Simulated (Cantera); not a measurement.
A freely propagating, adiabatic, planar premixed flame of C₂H₆ : O₂ : N₂ = 1 : 4.32 : 16.2 (molar parts), unburnt at 525 K and 0.109 atm; mixture-averaged transport, grid criteria slope 0.08 and curve 0.16, no radiation.

Computed with Cantera and GRI-Mech 3.0 (53 species, 325 reactions). Burning velocities carry a grid error of a few per cent, more on coarse grids.

Task: Predict: laminar burning velocity; thermal thickness; peak x(CH₄); peak x(C₂H); peak x(CO); peak x(C₂H₂).

Result: 
* **laminar burning velocity**: 126 cm/s
* **thermal thickness**: 2.41 mm
* **peak x(CH₄)**: 0.00148
* **peak x(C₂H)**: 6.88e-7
* **peak x(CO)**: 0.0546
* **peak x(C₂H₂)**: 0.000456
